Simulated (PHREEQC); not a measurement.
PHREEQC input (ion-association model, phreeqc.dat):

```
SOLUTION 1
  temp 20
  units mmol/kgw
  pH 7 charge
  Br 1
  Cl 0.54
  Ca 0.2
  K 0.14
END
```

Output (species under 1e-08 mol/kgw left out):

```
Initial solution 1.

-----------------------------Solution composition------------------------------

	Elements           Molality       Moles

	Br                1.000e-03   1.000e-03
	Ca                2.000e-04   2.000e-04
	Cl                5.400e-04   5.400e-04
	K                 1.400e-04   1.400e-04

----------------------------Description of solution----------------------------

                                       pH  =   3.019      Charge balance
                                       pe  =   4.000
    Specific Conductance (µS/cm,  20°C)  = 430
                        Density (g/cm³)  =   0.99828
                               Volume (L)  =   1.00183
                        Activity of water  =   1.000
                 Ionic strength (mol/kgw)  =   1.740e-03
                       Mass of water (kg)  =   1.000e+00
                 Total alkalinity (eq/kg)  =  -1.000e-03
                       Temperature (°C)  =  20.00
                  Electrical balance (eq)  =   5.028e-13
 Percent error, 100*(Cat-|An|)/(Cat+|An|)  =   0.00
                               Iterations  =   5
                                  Total H  = 1.110134e+02
                                  Total O  = 5.550622e+01

----------------------------Distribution of species----------------------------

                                               Log       Log       Log    mole V
   Species          Molality    Activity  Molality  Activity     Gamma  cm³/mol

   H+              1.000e-03   9.577e-04    -3.000    -3.019    -0.019      0.00
   H2O             5.551e+01   1.000e+00     1.744    -0.000     0.000     18.05
Br            1.000e-03
   Br-             1.000e-03   9.544e-04    -3.000    -3.020    -0.020     24.31
Ca            2.000e-04
   Ca+2            2.000e-04   1.669e-04    -3.699    -3.778    -0.079    -18.17
Cl            5.400e-04
   Cl-             5.400e-04   5.156e-04    -3.268    -3.288    -0.020     17.92
K             1.400e-04
   K+              1.400e-04   1.337e-04    -3.854    -3.874    -0.020      8.84

------------------------------Saturation indices-------------------------------

  Phase               SI** log IAP   log K(293 K,   1 atm)

  H2(g)           -14.08    -17.17   -3.09  H2
  H2O(g)           -1.63     -0.00    1.63  H2O
  O2(g)           -56.84    -59.69   -2.85  O2
  Sylvite          -8.04     -7.16    0.87  KCl

**For a gas, SI = log10(fugacity). Fugacity = pressure * phi / 1 atm.
  For ideal gases, phi = 1.
```

No solid was allowed to form. Rows of some solids may be left out of the saturation table. The pe isn't typed and stays at its default of 4, so the indices of metals, sulfur and redox gases mean little.
